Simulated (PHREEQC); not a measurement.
PHREEQC input (ion-association model, wateq4f.dat):

```
SOLUTION 1
  temp 25
  units mol/kgw
  pH 7 charge
  S(-2) 0.0031
  Cl 7.4e-05
  Na 7.4e-05
  C(4) 1 CO2(g) -3.5
END
```

Output (species under 1e-08 mol/kgw left out):

```
Initial solution 1.

-----------------------------Solution composition------------------------------

	Elements           Molality       Moles

	C(4)              1.102e-05   1.102e-05  Equilibrium with CO2(g)
	Cl                7.400e-05   7.400e-05
	Na                7.400e-05   7.400e-05
	S(-2)             3.100e-03   3.100e-03

----------------------------Description of solution----------------------------

                                       pH  =   4.724      Charge balance
                                       pe  =   4.000
                        Activity of water  =   1.000
                 Ionic strength (mol/kgw)  =   9.311e-05
                       Mass of water (kg)  =   1.000e+00
                 Total alkalinity (eq/kg)  =   6.023e-20
                       Total CO2 (mol/kg)  =   1.102e-05
                       Temperature (°C)  =  25.00
                  Electrical balance (eq)  =  -1.251e-19
 Percent error, 100*(Cat-|An|)/(Cat+|An|)  =  -0.00
                               Iterations  =  20
                                  Total H  = 1.110186e+02
                                  Total O  = 5.550624e+01

----------------------------Distribution of species----------------------------

                                               Log       Log       Log    mole V
   Species          Molality    Activity  Molality  Activity     Gamma  cm³/mol

   H+              1.911e-05   1.890e-05    -4.719    -4.724    -0.005      0.00
   H2O             5.551e+01   9.999e-01     1.744    -0.000     0.000     18.07
C(4)          1.102e-05
   CO2             1.077e-05   1.077e-05    -4.968    -4.968     0.000     (0)
   HCO3-           2.562e-07   2.533e-07    -6.591    -6.596    -0.005     (0)
Cl            7.400e-05
   Cl-             7.400e-05   7.318e-05    -4.131    -4.136    -0.005     (0)
Na            7.400e-05
   Na+             7.400e-05   7.318e-05    -4.131    -4.136    -0.005     (0)
S(-2)         3.100e-03
   H2S             3.081e-03   3.081e-03    -2.511    -2.511     0.000     (0)
   HS-             1.885e-05   1.864e-05    -4.725    -4.729    -0.005     (0)

------------------------------Saturation indices-------------------------------

  Phase               SI** log IAP   log K(298 K,   1 atm)

  CO2(g)           -3.50     -4.97   -1.47  CO2
  H2(g)           -17.45    -20.60   -3.15  H2
  H2O(g)           -1.51     -0.00    1.51  H2O
  H2S(g)           -1.51     -2.51   -1.00  H2S
  Halite           -9.85     -8.27    1.58  NaCl
  Nahcolite       -10.18    -10.73   -0.55  NaHCO3
  Natron          -19.16    -20.47   -1.31  Na2CO3:10H2O
  O2(g)           -48.29    -51.19   -2.89  O2
  Sulfur           10.10     -4.92  -15.03  S
  Thermonatrite   -20.60    -20.47    0.12  Na2CO3:H2O
  Trona           -30.41    -31.20   -0.80  NaHCO3:Na2CO3:2H2O

**For a gas, SI = log10(fugacity). Fugacity = pressure * phi / 1 atm.
  For ideal gases, phi = 1.
```

No solid was allowed to form. Species that the database lacks are ignored. The polysulfide entries of wateq4f.dat were taken out for this run. Rows of some solids may be left out of the saturation table. The pe isn't typed and stays at its default of 4, so the indices of metals, sulfur and redox gases mean little.
